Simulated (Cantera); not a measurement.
Standard-state values (1 bar) from the NASA 1993 polynomials, evaluated with Cantera. Values are per mole of reaction as written; species without (g) are pure solids or liquids, kept so even where they would boil at 1 bar. VN, VO: taken at fixed stoichiometry.

Q: Between 300 and 2198 K, where is each reaction favourable under standard conditions?
- 2 NH3(g) + 2 V2O5 ⇌ 3 H2O2(g) + 2 VN + 2 VO2(g)
- 4 VO + 3 H2(g) + 2 NO2(g) ⇌ 4 VO2(g) + 2 NH3(g)

A: 
- 2 NH3(g) + 2 V2O5 ⇌ 3 H2O2(g) + 2 VN + 2 VO2(g): ΔG° is 1686 kJ at 300 K and 765 kJ at 2198 K; it stays positive (K < 1). ΔH° is 1624 kJ and ΔS° 391 J/K at 2198 K.
- 4 VO + 3 H2(g) + 2 NO2(g) ⇌ 4 VO2(g) + 2 NH3(g): ΔG° is 511 kJ at 300 K and -15 kJ at 2198 K; it changes sign between 1998 and 2198 K. ΔH° is 204 kJ and ΔS° 99 J/K at 2198 K.
